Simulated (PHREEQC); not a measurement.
PHREEQC input (ion-association model, phreeqc.dat):

```
SOLUTION 1
  temp 20
  units mmol/kgw
  pH 7 charge
  K 28
  C(4) 9.99
  Na 19.4
END
```

Output:

```
Initial solution 1.

-----------------------------Solution composition------------------------------

	Elements           Molality       Moles

	C(4)              9.990e-03   9.990e-03
	K                 2.800e-02   2.800e-02
	Na                1.940e-02   1.940e-02

----------------------------Description of solution----------------------------

                                       pH  =  12.510      Charge balance
                                       pe  =   4.000
    Specific Conductance (µS/cm,  20°C)  = 7344
                        Density (g/cm³)  =   1.00074
                               Volume (L)  =   1.00187
                        Activity of water  =   0.999
                 Ionic strength (mol/kgw)  =   5.518e-02
                       Mass of water (kg)  =   1.000e+00
                 Total alkalinity (eq/kg)  =   4.740e-02
                       Total CO2 (mol/kg)  =   9.990e-03
                       Temperature (°C)  =  20.00
                  Electrical balance (eq)  =   5.732e-15
 Percent error, 100*(Cat-|An|)/(Cat+|An|)  =   0.00
                               Iterations  =   9
                                  Total H  = 1.110399e+02
                                  Total O  = 5.556364e+01

----------------------------Distribution of species----------------------------

                                               Log       Log       Log    mole V
   Species          Molality    Activity  Molality  Activity     Gamma  cm³/mol

   OH-             2.746e-02   2.213e-02    -1.561    -1.655    -0.094     -4.09
   H+              3.630e-13   3.088e-13   -12.440   -12.510    -0.070      0.00
   H2O             5.551e+01   9.986e-01     1.744    -0.001     0.000     18.05
C(4)          9.990e-03
   CO3-2           8.868e-03   4.094e-03    -2.052    -2.388    -0.336     -4.97
   NaCO3-          1.085e-03   8.865e-04    -2.965    -3.052    -0.088     -1.11
   HCO3-           3.642e-05   3.002e-05    -4.439    -4.523    -0.084     24.59
   NaHCO3          2.578e-07   2.611e-07    -6.589    -6.583     0.006      1.80
   CO2             2.209e-11   2.237e-11   -10.656   -10.650     0.006     34.19
   (CO2)2          7.653e-24   7.750e-24   -23.116   -23.111     0.006     68.37
H(0)          1.403e-36
   H2              7.014e-37   7.103e-37   -36.154   -36.149     0.006     28.61
K             2.800e-02
   K+              2.800e-02   2.261e-02    -1.553    -1.646    -0.093      9.00
Na            1.940e-02
   Na+             1.831e-02   1.503e-02    -1.737    -1.823    -0.086     -1.47
   NaCO3-          1.085e-03   8.865e-04    -2.965    -3.052    -0.088     -1.11
   NaHCO3          2.578e-07   2.611e-07    -6.589    -6.583     0.006      1.80
   NaOH            3.284e-14   3.326e-14   -13.484   -13.478     0.006     (0)
O(0)          3.717e-22
   O2              1.859e-22   1.882e-22   -21.731   -21.725     0.006     29.98

------------------------------Saturation indices-------------------------------

  Phase               SI** log IAP   log K(293 K,   1 atm)

  CO2(g)           -9.24    -10.65   -1.41  CO2
  H2(g)           -33.06    -36.15   -3.09  H2
  H2O(g)           -1.63     -0.00    1.63  H2O
  O2(g)           -18.87    -21.73   -2.85  O2

**For a gas, SI = log10(fugacity). Fugacity = pressure * phi / 1 atm.
  For ideal gases, phi = 1.
```

Precipitation was switched off in this run. Complexes and solids missing from the database can't appear. Rows of some solids may be left out of the saturation table. The pe isn't typed and stays at its default of 4, so the indices of metals, sulfur and redox gases mean little.
